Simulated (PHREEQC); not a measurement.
A made-up water analysis in mg/kgw, 8.2 °C, pH 3.81, pe 10.9:

| constituent | mg/kgw |
|---|---|
| Na | 3.97 |
| K | 58.6 |
| Ca | 80.2 |
| Mg | 15.4 |
| Cl | 21.5 |
| S(6) as SO4 | 318 |
| Mn(2) | 1.02 |
| Cu(2) | 1.21 |
| Pb | 2.97 |
| Ba | 0.241 |

Valence states are taken as typed.

All values are PHREEQC results (ion-association model, phreeqc.dat), not measurements.

```csv
quantity,before,after
ionic strength (mol/kgw),0.0114,0.0100
SO4-2 (mol/kgw),0.00284,0.00241
Mg+2 (mol/kgw),0.000535,0.000334
CaSO4 (mol/kgw),0.000323,0.000405
MgSO4 (mol/kgw),9.86e-5,0.000299
HSO4- (mol/kgw),2.23e-5,0.000141
SI of Anglesite (PbSO4),-0.10,-0.56
SI of Gypsum (CaSO4:2H2O),-1.09,-1.02
```

### Question
Name the change that produced these shifts.
A) temperature from 8.2 to 90 °C at the same typed pH
B) Cu(2) from 1.21 to 3.63 mg/kgw
C) Mg from 15.4 to 46.2 mg/kgw

### Answer
A, temperature from 8.2 to 90 °C at the same typed pH

This is a speciation only: nothing precipitates in the calculation. Some of these states are supersaturated (in Barite, for instance). Constants without temperature data keep their 25 °C values here.
